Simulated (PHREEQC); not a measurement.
Solution (15 °C): 0.097 mmol/kgw Na2SiF6. Closed to the air; pH follows from the charge balance.

The numbers come from PHREEQC with the ion-association model, phreeqc.dat.

Problem. Give the saturation index SI = log(IAP/K) of SiO2(a) (SiO2), Chalcedony (SiO2), Quartz (SiO2), before anything precipitates. Which could form?

Solution. SiO2(a) -1.22; Chalcedony -0.34; Quartz +0.12. Supersaturated: Quartz. (pH 3.61.)

SiF6-2 is the database's only silicon fluoride.
